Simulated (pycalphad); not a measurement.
An equivalent pycalphad script:

```python
from pycalphad import Database, equilibrium, calculate, variables as v
import numpy as np
db = Database('COST507.tdb')
comps = ['AL', 'N', 'VA']
phases = ['ALN', 'FCC_A1', 'GAS', 'LIQUID']
eq = equilibrium(db, comps, phases, {v.X('N'): 0.217, v.T: np.arange(2900, 499, -40), v.P: 101325, v.N: 1}, output=['HM', 'SM'])
```

CALPHAD calculation (pycalphad, COST 507 light-alloy database (1999)), 1 atm. The database dates from 1999; later assessments differ in places, in temperatures and in the compounds included. Amounts are mole fractions of atoms. Diffusion is slow at the low end, where real alloys seldom reach equilibrium.

Results at three of the temperatures:

```
T = 1580.00 K, P = 101325 Pa, N = 1 mol of atoms
G = -138940 J/mol, H = -28270 J/mol, S = 70.04 J/(mol K)  (SER reference)
chemical potentials (J/mol): Al -89920, N -315817
phase             fraction      x(Al)       x(N)
LIQUID              0.5669     0.9992   0.000797
ALN                 0.4331     0.5000     0.5000
```

```
T = 980.00 K, P = 101325 Pa, N = 1 mol of atoms
G = -100705 J/mol, H = -45475 J/mol, S = 56.36 J/(mol K)  (SER reference)
chemical potentials (J/mol): Al -41211, N -315376
phase             fraction      x(Al)       x(N)
LIQUID              0.5663     0.9997   0.000282
ALN                 0.4337     0.5000     0.5000
```

```
T = 540.00 K, P = 101325 Pa, N = 1 mol of atoms
G = -81741 J/mol, H = -63477 J/mol, S = 33.82 J/(mol K)  (SER reference)
chemical potentials (J/mol): Al -17283, N -314325
phase             fraction      x(Al)       x(N)
FCC_A1              0.5660     1.0000      1e-14
ALN                 0.4340     0.5000     0.5000
```

Changes of the phase set, refined by bisection:

```csv
T (°C),phases above,phases below
2493.6,GAS,GAS + LIQUID
2434.6,GAS + LIQUID,ALN + LIQUID
660.2,ALN + LIQUID,ALN + FCC_A1
```

Database names, with the compositions (at.%) that they take in these runs: ALN: Al 50 N 50. FCC_A1 is fcc.
